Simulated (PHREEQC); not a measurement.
PHREEQC input (ion-association model, phreeqc.dat):

```
SOLUTION 1
  temp 20
  units mol/kgw
  pH 7 charge
  F 0.14049
  N(-3) 0.00049
  Si 0.0013
END
```

Output (species under 1e-12 mol/kgw left out):

```
Initial solution 1.

-----------------------------Solution composition------------------------------

	Elements           Molality       Moles

	F                 1.405e-01   1.405e-01
	N(-3)             4.900e-04   4.900e-04
	Si                1.300e-03   1.300e-03

----------------------------Description of solution----------------------------

                                       pH  =   1.913      Charge balance
                                       pe  =   4.000
    Specific Conductance (µS/cm,  20°C)  = 4264
                        Density (g/cm³)  =   0.99948
                               Volume (L)  =   1.00337
                        Activity of water  =   0.998
                 Ionic strength (mol/kgw)  =   1.537e-02
                       Mass of water (kg)  =   1.000e+00
                 Total alkalinity (eq/kg)  =  -1.400e-01
                       Temperature (°C)  =  20.00
                  Electrical balance (eq)  =   3.205e-16
 Percent error, 100*(Cat-|An|)/(Cat+|An|)  =   0.00
                               Iterations  =  11
                                  Total H  = 1.111492e+02
                                  Total O  = 5.550622e+01

----------------------------Distribution of species----------------------------

                                               Log       Log       Log    mole V
   Species          Molality    Activity  Molality  Activity     Gamma  cm³/mol

   H+              1.358e-02   1.222e-02    -1.867    -1.913    -0.046      0.00
   H2O             5.551e+01   9.975e-01     1.744    -0.001     0.000     18.05
F             1.405e-01
   HF              1.178e-01   1.182e-01    -0.929    -0.927     0.002     12.26
   F-              8.001e-03   7.051e-03    -2.097    -2.152    -0.055     -1.30
   HF2-            3.467e-03   3.066e-03    -2.460    -2.513    -0.053     21.89
   SiF6-2          1.300e-03   8.044e-04    -2.886    -3.095    -0.208     42.56
N(-3)         4.900e-04
   NH4+            4.900e-04   4.298e-04    -3.310    -3.367    -0.057     17.87
   NH3             1.395e-11   1.400e-11   -10.856   -10.854     0.002     24.19
Si            1.300e-03
   SiF6-2          1.300e-03   8.044e-04    -2.886    -3.095    -0.208     42.56

------------------------------Saturation indices-------------------------------

  Phase               SI** log IAP   log K(293 K,   1 atm)

  Chalcedony       -9.31    -12.92   -3.61  SiO2
  H2(g)           -11.87    -14.95   -3.09  H2
  H2O(g)           -1.63     -0.00    1.63  H2O
  NH3(g)          -12.76    -10.85    1.90  NH3
  O2(g)           -61.26    -64.12   -2.85  O2
  Quartz           -8.86    -12.92   -4.06  SiO2
  SiO2(a)         -10.16    -12.92   -2.75  SiO2

**For a gas, SI = log10(fugacity). Fugacity = pressure * phi / 1 atm.
  For ideal gases, phi = 1.
```

This is a speciation only: nothing precipitates in the calculation. Complexes and solids missing from the database can't appear. SiF6-2 is the database's only silicon fluoride. Rows of some solids may be left out of the saturation table. The pe isn't typed and stays at its default of 4, so the indices of metals, sulfur and redox gases mean little. The printed conductance leaves out ions that have no diffusion coefficient in the database.
